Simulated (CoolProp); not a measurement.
The fluid at 298.15 K and 0.913 MPa expands adiabatically to 0.168 MPa with isentropic efficiency 0.7. The same conditions are run with several fluids, on thermodynamics alone (safety and materials aside).

Model: reference Helmholtz-energy equation of state of each fluid (R404A: Lemmon 2003; oxygen: Schmidt 1985; ethylene: Smukala 2000; R1123: Akasaka 2020; methane: Setzmann 1991), in CoolProp. Blends and air are pseudo-pure fits.

Rank R404A, oxygen, ethylene, R1123, methane by work (kJ/kg), highest first.

methane (148), ethylene (84.1), oxygen (72.3), R1123 (29.6), R404A (24.2)

```
fluid     final temperature (K)  final density (kg/m³)
--------  ---------------------  ---------------------
R404A                     254.7                   8.16
oxygen                    217.4                   2.99
ethylene                  231.7                   2.50
R1123                     250.8                   6.84
methane                   226.7                   1.44
```
